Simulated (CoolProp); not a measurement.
A single-stage vapour-compression cycle with diethyl ether: evaporating at 327.15 K (dew point), condensing at 371.15 K (bubble point), superheat 0 K, subcooling 2 K, compressor efficiency 0.9, no pressure losses. Each further row changes one setting.

Computed with CoolProp (reference Helmholtz-energy equation of state, Thol 2014).

```
case                              cooling COP  pressure ratio  discharge temperature (K)  refrigerating effect (kJ/kg)  volumetric capacity (kJ/m³)
--------------------------------  -----------  --------------  -------------------------  ----------------------------  ---------------------------
as stated                                5.34            3.23                      371.2                           234                         1330
evaporating temperature 332.15 K         6.29            2.78                      371.2                           241                         1580
condensing temperature 366.15 K          6.25               ?                      366.1                           247                         1400
subcooling 7 K                           5.64            3.23                      371.2                           247                         1400
superheat 10 K                           5.46            3.23                      371.2                           252                            ?
compressor efficiency 0.8                   ?            3.23                      371.2                           234                         1330
```

Task: Complete the blanks.

Result: 
- condensing temperature 366.15 K, pressure ratio: 2.87
- superheat 10 K, volumetric capacity (kJ/m³): 1380
- compressor efficiency 0.8, cooling COP: 4.75

The compression ends wet for: as stated; evaporating temperature 332.15 K; condensing temperature 366.15 K; subcooling 7 K; superheat 10 K; compressor efficiency 0.8.
